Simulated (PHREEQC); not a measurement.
PHREEQC input (Pitzer model, pitzer.dat):

```
SOLUTION 1
  temp 25
  units mol/kgw
  pH 7 charge
  Na 2.289
  C(4) 0.089
END
```

Output (species under 1e-08 mol/kgw left out):

```
Initial solution 1.

-----------------------------Solution composition------------------------------

	Elements           Molality       Moles

	C(4)              8.900e-02   8.900e-02
	Na                2.289e+00   2.289e+00

----------------------------Description of solution----------------------------

                                       pH  =  14.243      Charge balance
                                       pe  =   4.000
    Specific Conductance (µS/cm,  25°C)  = 269960
                        Density (g/cm³)  =   1.08984
                               Volume (L)  =   1.00370
                        Activity of water  =   0.921
                 Ionic strength (mol/kgw)  =   2.378e+00
                       Mass of water (kg)  =   1.000e+00
                 Total alkalinity (eq/kg)  =   2.289e+00
                       Total CO2 (mol/kg)  =   8.900e-02
                       Temperature (°C)  =  25.00
                  Electrical balance (eq)  =   6.358e-12
 Percent error, 100*(Cat-|An|)/(Cat+|An|)  =   0.00
                               Iterations  =  20
                         Gamma iterations  =   4
                      Osmotic coefficient  =   1.01936
                         Density of water  =   0.99704
                                  Total H  = 1.131234e+02
                                  Total O  = 5.788422e+01

----------------------------Distribution of species----------------------------

                                                    MacInnes  MacInnes
                                MacInnes       Log       Log       Log    mole V
   Species          Molality    Activity  Molality  Activity     Gamma  cm³/mol

   OH-             2.111e+00   1.631e+00     0.324     0.212    -0.112     -0.09
   H2O             5.551e+01   9.209e-01     1.744    -0.036     0.000     18.07
C(4)          8.900e-02
   CO3-2           8.900e-02   7.612e-03    -1.051    -2.119    -1.068      3.29
   HCO3-           2.028e-06   9.501e-07    -5.693    -6.022    -0.329     30.10
Na            2.289e+00
   Na+             2.289e+00   1.486e+00     0.360     0.172    -0.188      0.28

------------------------------Saturation indices-------------------------------

  Phase               SI** log IAP   log K(298 K,   1 atm)

  CO2(g)          -12.42    -13.89   -1.47  CO2
  H2O(g)           -1.54     -0.04    1.50  H2O
  Nahcolite        -5.45    -16.19  -10.74  NaHCO3
  Natron           -1.31     -2.13   -0.82  Na2CO3:10H2O
  Trona            -6.65    -18.04  -11.38  Na3H(CO3)2:2H2O

**For a gas, SI = log10(fugacity). Fugacity = pressure * phi / 1 atm.
  For ideal gases, phi = 1.
```

This is a speciation only: nothing precipitates in the calculation. In brines, pH and single-ion activities rest on the MacInnes convention. Rows of some solids may be left out of the saturation table. The pe isn't typed and stays at its default of 4, so the indices of metals, sulfur and redox gases mean little.
